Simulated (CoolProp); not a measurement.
The fluid at 293.15 K and 0.344 MPa flows at 18 m/s in a round tube of 6 mm bore and 1.5 µm roughness, fully developed (64/Re and Nu = 3.66 if laminar; Colebrook and Gnielinski if turbulent). The same conditions are run with several fluids, on thermodynamics alone (safety and materials aside).

Model: reference Helmholtz-energy equation of state of each fluid (nitrogen: Span 2000; R1234yf: Lemmon 2022; R125: Lemmon 2005; R507A: Lemmon 2003), in CoolProp. Blends and air are pseudo-pure fits.

```csv
fluid,Reynolds number,Darcy friction factor,pressure drop (Pa/m),heat-transfer coefficient (W/(m² K)),mass flow (kg/h)
nitrogen,?,0.0253,2700,263,7.25
R1234yf,155000,0.0180,?,?,32.2
R125,152000,0.0181,?,660,32.9
R507A,?,0.0184,?,601,27.2
```

**Question.** Some entries are withheld; supply them.

**Answer.** 
- nitrogen, Reynolds number: 24300
- R1234yf, pressure drop (Pa/m): 8540
- R1234yf, heat-transfer coefficient (W/(m² K)): 707
- R125, pressure drop (Pa/m): 8760
- R507A, Reynolds number: 134000
- R507A, pressure drop (Pa/m): 7390

Transport values come from each fluid's own correlations; those of R1234yf are estimates that may be off by 10 % or more.
